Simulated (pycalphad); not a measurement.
An equivalent pycalphad script:

```python
from pycalphad import Database, equilibrium, calculate, variables as v
import numpy as np
db = Database('COST507.tdb')
comps = ['ZR', 'AL', 'SI', 'VA']
phases = ['AL2ZR', 'AL2ZR3', 'AL3ZR', 'AL3ZR2', 'AL3ZR5', 'AL4ZR5', 'ALZR', 'ALZR2', 'ALZR3', 'BCC_A2', 'DIAMOND_A4', 'FCC_A1', 'HCP_A3', 'LIQUID', 'OMEGA', 'SI2ZR', 'SI2ZR3', 'SI3ZR5', 'SI4ZR5', 'SIZR', 'SIZR2', 'SIZR3']
eq = equilibrium(db, comps, phases, {v.X('AL'): 0.763, v.X('SI'): 0.189, v.T: np.arange(2800, 499, -75), v.P: 101325, v.N: 1}, output=['HM', 'SM'])
```

All values are pycalphad results on the COST 507 light-alloy database (1999) (1 atm), not direct measurements. No gas phase is included, though pure Al would boil below 2800 K. The database dates from 1999; later assessments differ in places, in temperatures and in the compounds included. The system is extrapolated from its subsystems; higher-order compounds may be missing. Amounts are mole fractions of atoms.

Results at three of the temperatures:

```
T = 1975.00 K, P = 101325 Pa, N = 1 mol of atoms
G = -136935 J/mol, H = 60530 J/mol, S = 99.98 J/(mol K)  (SER reference)
chemical potentials (J/mol): Zr -250116, Al -130062, Si -135940
phase             fraction      x(Zr)      x(Al)      x(Si)
LIQUID              1.0000     0.0480     0.7630     0.1890
```

```
T = 1600.00 K, P = 101325 Pa, N = 1 mol of atoms
G = -100669 J/mol, H = 47199 J/mol, S = 92.42 J/(mol K)  (SER reference)
chemical potentials (J/mol): Zr -217905, Al -94642, Si -95229
phase             fraction      x(Zr)      x(Al)      x(Si)
LIQUID              0.9702     0.0341     0.7865     0.1794
SIZR                0.0298     0.5000       none     0.5000
```

```
T = 925.00 K, P = 101325 Pa, N = 1 mol of atoms
G = -44917 J/mol, H = 20910 J/mol, S = 71.16 J/(mol K)  (SER reference)
chemical potentials (J/mol): Zr -203375, Al -38255, Si -31565
phase             fraction      x(Zr)      x(Al)      x(Si)
LIQUID              0.8562    8.3e-05     0.8911     0.1088
SI2ZR               0.1438     0.3333       none     0.6667
```

Changes of the phase set, refined by bisection:

```tsv
T (K)	phases above	phases below
1668.9	LIQUID	LIQUID + SIZR
1085.1	LIQUID + SIZR	LIQUID + SI2ZR + SIZR
989.2	LIQUID + SI2ZR + SIZR	LIQUID + SI2ZR
859.5	LIQUID + SI2ZR	FCC_A1 + LIQUID + SI2ZR
850.1	FCC_A1 + LIQUID + SI2ZR	DIAMOND_A4 + FCC_A1 + SI2ZR
```

Database names, with the compositions (at.%) that they take in these runs: SIZR: Zr 50 Si 50; SI2ZR: Si 67 Zr 33. FCC_A1 is fcc; DIAMOND_A4 is diamond (Si). An entry "none" or "no" means that the model of the phase leaves that element out.
